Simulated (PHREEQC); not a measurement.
Part of a PHREEQC output (ion-association model, phreeqc.dat) (species under 1e-09 mol/kgw left out):

```
Initial solution 1.

-----------------------------Solution composition------------------------------

	Elements           Molality       Moles

	F                 7.847e-02   7.847e-02
	Tma               4.700e-04   4.700e-04

----------------------------Description of solution----------------------------

                                       pH  =   2.113      Charge balance
                                       pe  =   4.000
    Specific Conductance (µS/cm,  20°C)  = 2764
                        Density (g/cm³)  =   0.99895
                               Volume (L)  =   1.00266
                        Activity of water  =   0.999
                 Ionic strength (mol/kgw)  =   8.868e-03
                       Mass of water (kg)  =   1.000e+00
                 Total alkalinity (eq/kg)  =  -7.800e-02
                       Temperature (°C)  =  20.00
                  Electrical balance (eq)  =  -7.127e-12
 Percent error, 100*(Cat-|An|)/(Cat+|An|)  =  -0.00
                               Iterations  =   8
                                  Total H  = 1.110904e+02
                                  Total O  = 5.550622e+01

----------------------------Distribution of species----------------------------

                                               Log       Log       Log    mole V
   Species          Molality    Activity  Molality  Activity     Gamma  cm³/mol

   H+              8.398e-03   7.707e-03    -2.076    -2.113    -0.037      0.00
   H2O             5.551e+01   9.985e-01     1.744    -0.001     0.000     18.05
F             7.847e-02
   HF              6.783e-02   6.797e-02    -1.169    -1.168     0.001     12.26
   F-              7.097e-03   6.428e-03    -2.149    -2.192    -0.043     -1.33
   HF2-            1.772e-03   1.608e-03    -2.752    -2.794    -0.042     21.87
Tma           4.700e-04
   Tma+            4.700e-04   4.263e-04    -3.328    -3.370    -0.042     (0)

------------------------------Saturation indices-------------------------------

  Phase               SI** log IAP   log K(293 K,   1 atm)

  H2(g)           -12.27    -15.35   -3.09  H2
  H2O(g)           -1.63     -0.00    1.63  H2O
  O2(g)           -60.46    -63.31   -2.85  O2

**For a gas, SI = log10(fugacity). Fugacity = pressure * phi / 1 atm.
  For ideal gases, phi = 1.
```

Problem. What share of the F does its main species hold, and what mean charge does dissolved F carry?

Solution. HF holds 86 % of the F; over all its species the charge per F is -0.11.

This is a speciation only: nothing precipitates in the calculation. Complexes and solids missing from the database can't appear. (CH3)4N+ isn't in the database: it is added as a free cation with an ion size of 4 Å. Rows of some solids may be left out of the saturation table. The pe isn't typed and stays at its default of 4, so the indices of metals, sulfur and redox gases mean little. The printed conductance leaves out ions that have no diffusion coefficient in the database.
